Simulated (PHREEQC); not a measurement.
Part of a PHREEQC output (ion-association model, wateq4f.dat) (species under 1e-09 mol/kgw left out):

```
Initial solution 1.

-----------------------------Solution composition------------------------------

	Elements           Molality       Moles

	Ca                1.900e-02   1.900e-02
	Cl                1.410e-01   1.410e-01
	Cu(2)             4.500e-02   4.500e-02

----------------------------Description of solution----------------------------

                                       pH  =   1.984      Charge balance
                                       pe  =   4.000
                        Activity of water  =   0.996
                 Ionic strength (mol/kgw)  =   1.949e-01
                       Mass of water (kg)  =   1.000e+00
                 Total alkalinity (eq/kg)  =  -1.300e-02
                       Temperature (°C)  =  25.00
                  Electrical balance (eq)  =   9.059e-16
 Percent error, 100*(Cat-|An|)/(Cat+|An|)  =   0.00
                               Iterations  =   8
                                  Total H  = 1.110254e+02
                                  Total O  = 5.550622e+01

----------------------------Distribution of species----------------------------

                                               Log       Log       Log    mole V
   Species          Molality    Activity  Molality  Activity     Gamma  cm³/mol

   H+              1.300e-02   1.038e-02    -1.886    -1.984    -0.098      0.00
   H2O             5.551e+01   9.964e-01     1.744    -0.002     0.000     18.07
Ca            1.900e-02
   Ca+2            1.900e-02   6.149e-03    -1.721    -2.211    -0.490     (0)
Cl            1.410e-01
   Cl-             1.359e-01   9.698e-02    -0.867    -1.013    -0.146     (0)
   CuCl+           4.787e-03   3.448e-03    -2.320    -2.462    -0.143     (0)
   CuCl2           1.717e-04   1.796e-04    -3.765    -3.746     0.019     (0)
   CuCl3-          8.579e-08   6.180e-08    -7.067    -7.209    -0.143     (0)
Cu(2)         4.500e-02
   Cu+2            4.004e-02   1.321e-02    -1.397    -1.879    -0.482     (0)
   CuCl+           4.787e-03   3.448e-03    -2.320    -2.462    -0.143     (0)
   CuCl2           1.717e-04   1.796e-04    -3.765    -3.746     0.019     (0)
   CuCl3-          8.579e-08   6.180e-08    -7.067    -7.209    -0.143     (0)
   CuOH+           1.760e-08   1.268e-08    -7.754    -7.897    -0.143     (0)

------------------------------Saturation indices-------------------------------

  Phase               SI** log IAP   log K(298 K,   1 atm)

  Atacamite        -6.17      1.17    7.34  Cu2(OH)3Cl
  Cu(OH)2          -6.55      2.09    8.64  Cu(OH)2
  H2(g)           -11.97    -15.12   -3.15  H2
  H2O(g)           -1.51     -0.00    1.51  H2O
  Melanothallite   -7.64     -3.91    3.73  CuCl2
  O2(g)           -59.26    -62.15   -2.89  O2
  Portlandite     -21.05      1.75   22.80  Ca(OH)2
  Tenorite         -5.53      2.09    7.62  CuO

**For a gas, SI = log10(fugacity). Fugacity = pressure * phi / 1 atm.
  For ideal gases, phi = 1.
```

Task: What share of the Cu does its main species hold, and what mean charge does dissolved Cu carry?

Result: Cu+2 holds 89 % of the Cu; over all its species the charge per Cu is 1.89.

This is a speciation only: nothing precipitates in the calculation. Rows of some solids may be left out of the saturation table. The pe isn't typed and stays at its default of 4, so the indices of metals, sulfur and redox gases mean little.
